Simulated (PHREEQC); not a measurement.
A solution holds 0.0017 mol HCl and 0.0001 mol FeSO4 per kg of water, at 20 °C. Closed to the air; pH follows from the charge balance.

Computed with PHREEQC (ion-association model, wateq4f.dat).

Each row changes one thing in this solution. Precipitation was switched off in this run.

```
case                                    pH  SO4-2 (mol/kgw)  HSO4- (mol/kgw)  FeSO4 (mol/kgw)  FeOH+ (mol/kgw)  SI of Melanterite (FeSO4:7H2O)
------------------------------------  ----  ---------------  ---------------  ---------------  ---------------  ------------------------------
as made                               2.79          8.83e-5          1.07e-5          9.55e-7         1.15e-11                           -5.96
temperature from 20 to 90 °C          2.80          5.75e-5          4.07e-5          1.70e-6         9.01e-10                           -6.75
HCl left out                          6.79          9.87e-5          1.30e-9          1.32e-6          1.23e-7                           -5.82
0.0025 mol/kgw FeCl2 added            2.81          7.72e-5          7.80e-6          1.48e-5         2.70e-10                           -4.77
5.9e-05 mol/kgw HI added              2.78          8.80e-5          1.10e-5          9.47e-7         1.11e-11                           -5.96
HCl from 0.0017 to 0.00034 mol/kgw    3.48          9.63e-5          2.52e-6          1.21e-6         5.96e-11                           -5.85
0.00013 mol/kgw Cs2SO4 added          2.80         0.000204          2.42e-5          2.11e-6         1.13e-11                           -5.61
FeSO4 from 0.0001 to 0.00015 mol/kgw  2.79         0.000132          1.59e-5          2.10e-6         1.71e-11                           -5.62
```

Species that the database lacks are ignored. Away from 25 °C the constants follow the database's enthalpies or fits; those with neither stay at their 25 °C values.
